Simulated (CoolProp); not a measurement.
The fluid at 304.6 K and 0.987 MPa expands adiabatically to 0.104 MPa with isentropic efficiency 0.85. The same conditions are run with several fluids, on thermodynamics alone (safety and materials aside).

Computed with CoolProp (reference Helmholtz-energy equation of state of each fluid (hydrogen sulfide: Lemmon 2006; CHF3 (R23): Penoncello 2003; nitrogen: Span 2000; ethane: Bücker 2006; CH3F (R41): Lemmon 2006)).

### Question
Rank hydrogen sulfide, CHF3 (R23), nitrogen, ethane, CH3F (R41) by work (kJ/kg), highest first.

### Answer
nitrogen (127), ethane (126), hydrogen sulfide (106), CH3F (R41) (104), CHF3 (R23) (53.9)

```json
[
 {"fluid": "hydrogen sulfide", "final temperature (K)": "213.4", "final phase": "two-phase, vapour fraction 0.947", "final density (kg/m³)": "2.16"},
 {"fluid": "CHF3 (R23)", "final temperature (K)": "214.7", "final phase": "gas", "final density (kg/m³)": "4.19"},
 {"fluid": "nitrogen", "final temperature (K)": "181.1", "final phase": "gas", "final density (kg/m³)": "1.94"},
 {"fluid": "ethane", "final temperature (K)": "216.2", "final phase": "gas", "final density (kg/m³)": "1.78"},
 {"fluid": "CH3F (R41)", "final temperature (K)": "195.3", "final phase": "two-phase, vapour fraction 0.998", "final density (kg/m³)": "2.28"}
]
```
